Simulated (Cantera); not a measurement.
# Ignition delay

Mixture: C2H4 : O2 : N2 = 1 : 2 : 8.8 (molar parts), equivalence ratio 1.5, at 5480 Torr, adiabatic and at constant pressure. Ignition delay is the time to a rise of 400 K.

Cantera simulation using GRI-Mech 3.0 (53 species, 325 reactions); the numbers are that mechanism's predictions, not measurements. GRI-Mech 3.0 was tuned for natural gas; its chemistry of ethylene as a main component is partial and can be far from experiment.

```json
[
 {"T0 (K)": "1198", "delay (ms)": "0.989"},
 {"T0 (K)": "1273", "delay (ms)": "0.161"},
 {"T0 (K)": "1348", "delay (ms)": "0.0354"},
 {"T0 (K)": "1423", "delay (ms)": "0.0124"},
 {"T0 (K)": "1498", "delay (ms)": "0.00659"},
 {"T0 (K)": "1573", "delay (ms)": "0.00428"},
 {"T0 (K)": "1648", "delay (ms)": "0.00307"}
]
```

apparent activation energy between 1498 and 1648 K: 100 kJ/mol
